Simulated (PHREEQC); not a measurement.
PHREEQC input (Pitzer model, pitzer.dat):

```
SOLUTION 1
  temp 20
  units mol/kgw
  pH 7 charge
  Cl 2.34
  Mn 0.12
  Si 0.00011
END
```

Output (species under 1e-12 mol/kgw left out):

```
Initial solution 1.

-----------------------------Solution composition------------------------------

	Elements           Molality       Moles

	Cl                2.340e+00   2.340e+00
	Mn                1.200e-01   1.200e-01
	Si                1.100e-04   1.100e-04

----------------------------Description of solution----------------------------

                                       pH  =  -0.644      Charge balance
                                       pe  =   4.000
    Specific Conductance (µS/cm,  20°C)  = 406576
                        Density (g/cm³)  =   1.04466
                               Volume (L)  =   1.04501
                        Activity of water  =   0.904
                 Ionic strength (mol/kgw)  =   2.460e+00
                       Mass of water (kg)  =   1.000e+00
                 Total alkalinity (eq/kg)  =  -2.100e+00
                       Temperature (°C)  =  20.00
                  Electrical balance (eq)  =   1.994e-14
 Percent error, 100*(Cat-|An|)/(Cat+|An|)  =   0.00
                               Iterations  =  20
                         Gamma iterations  =   6
                      Osmotic coefficient  =   1.22712
                         Density of water  =   0.99820
                                  Total H  = 1.131129e+02
                                  Total O  = 5.550666e+01

----------------------------Distribution of species----------------------------

                                                    MacInnes  MacInnes
                                MacInnes       Log       Log       Log    mole V
   Species          Molality    Activity  Molality  Activity     Gamma  cm³/mol

   H+              2.100e+00   4.410e+00     0.322     0.644     0.322      0.00
   H2O             5.551e+01   9.041e-01     1.744    -0.044     0.000     18.05
Cl            2.340e+00
   Cl-             2.340e+00   1.323e+00     0.369     0.121    -0.248     19.24
Mn            1.200e-01
   Mn+2            1.200e-01   8.816e-02    -0.921    -1.055    -0.134    -15.11
Si            1.100e-04
   H4SiO4          1.100e-04   1.100e-04    -3.959    -3.959     0.000     52.53

------------------------------Saturation indices-------------------------------

  Phase               SI** log IAP   log K(293 K,   1 atm)

  Chalcedony       -0.26     -3.87   -3.61  SiO2
  H2O(g)           -1.68     -0.04    1.63  H2O
  Quartz            0.18     -3.87   -4.05  SiO2
  SiO2(a)          -1.17     -3.87   -2.71  SiO2

**For a gas, SI = log10(fugacity). Fugacity = pressure * phi / 1 atm.
  For ideal gases, phi = 1.
```

No solid was allowed to form. In brines, pH and single-ion activities rest on the MacInnes convention. Rows of some solids may be left out of the saturation table. The pe isn't typed and stays at its default of 4, so the indices of metals, sulfur and redox gases mean little.
